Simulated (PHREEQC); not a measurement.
Part of a PHREEQC output (ion-association model, wateq4f.dat) (species under 1e-09 mol/kgw left out):

```
Initial solution 1.

-----------------------------Solution composition------------------------------

	Elements           Molality       Moles

	Mg                3.900e-06   3.900e-06
	Ni                1.200e-04   1.200e-04
	S(6)              1.239e-04   1.239e-04

----------------------------Description of solution----------------------------

                                       pH  =   6.884      Charge balance
                                       pe  =   4.000
                        Activity of water  =   1.000
                 Ionic strength (mol/kgw)  =   4.865e-04
                       Mass of water (kg)  =   1.000e+00
                 Total alkalinity (eq/kg)  =   8.188e-16
                       Temperature (°C)  =  20.00
                  Electrical balance (eq)  =   6.275e-14
 Percent error, 100*(Cat-|An|)/(Cat+|An|)  =   0.00
                               Iterations  =   3
                                  Total H  = 1.110124e+02
                                  Total O  = 5.550671e+01

----------------------------Distribution of species----------------------------

                                               Log       Log       Log    mole V
   Species          Molality    Activity  Molality  Activity     Gamma  cm³/mol

   H+              1.339e-07   1.307e-07    -6.873    -6.884    -0.010      0.00
   OH-             5.325e-08   5.193e-08    -7.274    -7.285    -0.011     (0)
   H2O             5.551e+01   1.000e+00     1.744    -0.000     0.000     18.05
Mg            3.900e-06
   Mg+2            3.822e-06   3.463e-06    -5.418    -5.461    -0.043     (0)
   MgSO4           7.842e-08   7.843e-08    -7.106    -7.106     0.000     (0)
Ni            1.200e-04
   Ni+2            1.177e-04   1.065e-04    -3.929    -3.972    -0.043     (0)
   NiSO4           2.190e-06   2.190e-06    -5.660    -5.660     0.000     (0)
   NiOH+           8.066e-08   7.868e-08    -7.093    -7.104    -0.011     (0)
S(6)          1.239e-04
   SO4-2           1.216e-04   1.101e-04    -3.915    -3.958    -0.043     (0)
   NiSO4           2.190e-06   2.190e-06    -5.660    -5.660     0.000     (0)
   MgSO4           7.842e-08   7.843e-08    -7.106    -7.106     0.000     (0)
   HSO4-           1.290e-09   1.258e-09    -8.889    -8.900    -0.011     (0)

------------------------------Saturation indices-------------------------------

  Phase               SI** log IAP   log K(293 K,   1 atm)

  Brucite          -8.87      8.31   17.18  Mg(OH)2
  Bunsenite        -2.95      9.79   12.75  NiO
  Epsomite         -7.24     -9.42   -2.18  MgSO4:7H2O
  H2(g)           -21.77    -24.90   -3.13  H2
  H2O(g)           -1.64     -0.00    1.64  H2O
  Morenosite       -5.53     -7.93   -2.40  NiSO4:7H2O
  Ni(OH)2          -0.62      9.79   10.42  Ni(OH)2
  Ni4(OH)6SO4     -10.55     21.45   32.00  Ni4(OH)6SO4
  O2(g)           -41.38    -44.23   -2.85  O2
  Retgersite       -5.88     -7.93   -2.05  NiSO4:6H2O

**For a gas, SI = log10(fugacity). Fugacity = pressure * phi / 1 atm.
  For ideal gases, phi = 1.
```

Q: What share of the Mg does its main species hold, and what mean charge does dissolved Mg carry?

A: Mg+2 holds 98 % of the Mg; over all its species the charge per Mg is 1.96.

No solid was allowed to form. Species that the database lacks are ignored. Rows of some solids may be left out of the saturation table. The pe isn't typed and stays at its default of 4, so the indices of metals, sulfur and redox gases mean little.
